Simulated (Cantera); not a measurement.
Charge: 1 mol CuO, 0.82 mol CO, 0.2 mol N₂, 1.4 mol C, at 78.0 Pa.

Method: chemical equilibrium by Gibbs-energy minimisation in Cantera with the NASA 1993 tables (ideal gas, pure condensed phases). Candidate condensed phases: C, Cu, CuO, Cu₂O; 27 gas species. Kinetics and transport are ignored. All values below are at 1800 °C.

Base state: CO 0.603, Cu 0.331, N₂ 0.0662, Cu₂ 5.42e-5, CN 1.30e-5 (mole fractions); condensed: C(graphite).

Problem. What changes in the equilibrium state with this change: CuO replaced by SiO₂?

Solution. 
```csv
species,before,after
CO,0.603,0.660
SiO,0,0.224
N₂,0.0662,0.0627
Cu,0.331,0
Si,0,0.0506
Si₂C,0,0.00187
Si₂,0,0.000246
SiC₂,0,9.38e-5
SiN,0,7.79e-5
"C(graphite), mol",0.400,0
"SiC(s), mol",0,0.109
```
The tables' values for SiN are old estimates; treat these amounts as uncertain. Further candidate phases: Si, SiC, SiO₂, Si₂N₂O, Si₃N₄.

Problem. What changes in the equilibrium state with this change: 0.015 mol H₂O added?

Solution. 
| species | before | after |
|---|---|---|
| CO | 0.603 | 0.600 |
| Cu | 0.331 | 0.327 |
| N₂ | 0.0662 | 0.0653 |
| H | 0 | 0.00466 |
| H₂ | 0 | 0.00244 |
| HCN | 0 | 0.000246 |
| HNC | 0 | 1.59e-5 |
| Cu₂ | 5.42e-5 | 5.29e-5 |
| CN | 1.30e-5 | 1.29e-5 |
| C(graphite), mol | 0.400 | 0.384 |
Further candidate phases: C₆H₆, C₇H₈, C₈H₁₈, Cu(OH)₂, H₂O.
